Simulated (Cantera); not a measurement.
Predominance diagram of Ca at 1425 K against the partial pressures of O2 and Br2 (log10, bar). Source: NASA polynomial tables (part measured, part estimated), evaluated in Cantera. Candidates: Ca(l), CaBr2(l), CaO(s). Only these pure phases compete in this equilibrium. Not in the tables: oxide halides.

```
log p(Br2) \ log p(O2)
        columns: -26, -24.3, -22.5, -20.8, -19.1, -17.3, -15.6, -13.9, -12.1, -10.4, -8.7, -6.9, -5.2, -3.5, -1.7, 0
      1  A A A A A A A A A A A A A A A A
    0.1  A A A A A A A A A A A A A A A A
   -0.7  A A A A A A A A A A A A A A A A
   -1.6  A A A A A A A A A A A A A A A B
   -2.4  A A A A A A A A A A A A A A B B
   -3.3  A A A A A A A A A A A A A B B B
   -4.1  A A A A A A A A A A A A B B B B
     -5  A A A A A A A A A A A B B B B B
   -5.9  A A A A A A A A A A B B B B B B
   -6.7  A A A A A A A A A B B B B B B B
   -7.6  A A A A A A A A B B B B B B B B
   -8.4  A A A A A A A B B B B B B B B B
   -9.3  A A A A A A B B B B B B B B B B
  -10.1  A A A A A B B B B B B B B B B B
    -11  A A A A B B B B B B B B B B B B
```

A: CaBr2(l); B: CaO(s).
